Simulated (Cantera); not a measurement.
A closed system holds: 1 mol HMDSO, a varied amount of O2, held at 8.70 mbar.

Cantera equilibrium calculation (NASA polynomials, part measured and part estimated; ideal gas, pure solids and liquids). Candidate condensed phases: C, C6H6, C7H8, C8H18, H2O, Si, SiC, SiO2; 123 gas species. The feed counts by its element totals alone. Mutual solubility and eutectic melting of coexisting phases are not modelled. The tables hold silica as quartz up to 1696 K and as liquid above; real silica turns to tridymite and cristobalite and melts near 1996 K. The numbers say what is thermodynamically allowed, not how fast it happens.

Stable condensed phases, one row left out:

```
T in K \ n(O2) in mol
         0.35 0.55 0.75 0.95  1.2  1.4  1.6  1.8    2
   1648     A    A    A    A    A    A    B    B    B
   1598     A    A    A    A    A    A    B    B    B
   1548     A    A    A    A    A    A    B    B    C
   1498     A    A    A    A    A    A    B    C    C
   1448     A    A    A    A    A    A    C    C    C
   1398     A    A    A    A    A    A    C    C    C
   1348     A    D    D    D    D    D    D    D    D
   1298     D    D    D    D    D    D    D    E    E
   1198     D    D    D    D    D    D    E    E    E
   1148     D    D    D    D    D    D    E    E    E
```

A: C + SiC; B: SiC; C: SiC + SiO2; D: C + SiC + SiO2; E: C + SiO2.

Problem. Give the row for 1248 K.

Solution. 0.35: C + SiC + SiO2; 0.55: C + SiC + SiO2; 0.75: C + SiC + SiO2; 0.95: C + SiC + SiO2; 1.2: C + SiC + SiO2; 1.4: C + SiC + SiO2; 1.6: C + SiO2; 1.8: C + SiO2; 2: C + SiO2.
